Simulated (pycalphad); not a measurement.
All values are pycalphad results on the COST 507 light-alloy database (1999) (1 atm), not direct measurements. The database dates from 1999; later assessments differ in places, in temperatures and in the compounds included. Amounts are mole fractions of atoms. Kinetics are ignored, which matters at the lower temperatures.

Task: Give the equilibrium state of Si-96.77Y (wt.%) at 610 K.

Result: 
```
T = 610.00 K, P = 101325 Pa, N = 1 mol of atoms
G = -46173 J/mol, H = -10279 J/mol, S = 58.84 J/(mol K)  (SER reference)
chemical potentials (J/mol): Si -194740, Y -30486
phase             fraction      x(Si)       x(Y)
HCP_A3              0.7453      1e-14     1.0000
SI3Y5               0.2547     0.3750     0.6250
```

Task: Give the equilibrium state of Si-96.77Y (wt.%) at 1530 K.

Result: 
```
T = 1530.00 K, P = 101325 Pa, N = 1 mol of atoms
G = -114981 J/mol, H = 38494 J/mol, S = 100.31 J/(mol K)  (SER reference)
chemical potentials (J/mol): Si -215908, Y -104324
phase             fraction      x(Si)       x(Y)
LIQUID              0.9719     0.0874     0.9126
SI3Y5               0.0281     0.3750     0.6250
```

Database names, with the compositions (at.%) that they take in these runs: SI3Y5: Y 62 Si 37. HCP_A3 is hcp.
